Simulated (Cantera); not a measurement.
What does this Cantera script print?

```python
import numpy as np
import cantera as ct

gas_names = """
    N
""".split()
cond_names = """
    VO(s) VO(L) VN(s) V2O3(s) V2O3(L)
""".split()


# ... load() reads the species with a 1 bar reference pressure and builds the phases ...
species = {s.name: s for s in load("nasa_gas.yaml", gas_names) + load("nasa_condensed.yaml", cond_names)}
# Each term lists the table entries of one substance; the one whose range holds T is used.
reactions = {
    'N(g) + 3 VO = VN + V2O3':
        [(-1, ['N']), (-3, ['VO(s)', 'VO(L)']), (1, ['VN(s)']), (1, ['V2O3(s)', 'V2O3(L)'])],
}


def pick(names, T):
    return next(species[n] for n in names if species[n].thermo.min_temp <= T <= species[n].thermo.max_temp)


results = []
for label, terms in reactions.items():
    print(label)
    print("     T/K   dH/kJ  dS/(J/K)   dG/kJ   log10 K")
    for T in [300, 798, 848, 898, 948, 998, 1048, 1098, 1148]:
        used = [(nu, pick(names, T)) for nu, names in terms]
        dH = sum(nu * s.thermo.h(T) for nu, s in used) / 1e6
        dS = sum(nu * s.thermo.s(T) for nu, s in used) / 1e3
        dG = dH - T * dS / 1e3
        logK = -dG * 1e6 / (ct.gas_constant * T * np.log(10))
        results.append((label, T, dH, dS, dG, logK, [s.name for _, s in used]))
        print(f"{T:8g} {dH:8.1f} {dS:8.1f} {dG:8.1f} {logK:8.2f}")
```

Result:

```
N(g) + 3 VO = VN + V2O3
     T/K   dH/kJ  dS/(J/K)   dG/kJ   log10 K
     300   -613.3   -135.1   -572.8    99.72
     798   -617.0   -143.0   -503.0    32.92
     848   -617.5   -143.5   -495.8    30.54
     898   -617.9   -144.0   -488.6    28.42
     948   -618.4   -144.6   -481.4    26.52
     998   -619.0   -145.1   -474.2    24.82
    1048   -619.5   -145.6   -466.9    23.27
    1098   -620.1   -146.2   -459.6    21.86
    1148   -620.7   -146.7   -452.3    20.58
```

Standard-state values (1 bar) from the NASA 1993 polynomials, evaluated with Cantera. VN, VO: taken at fixed stoichiometry. Condensed species are held in their standard states even where they would react or evaporate.
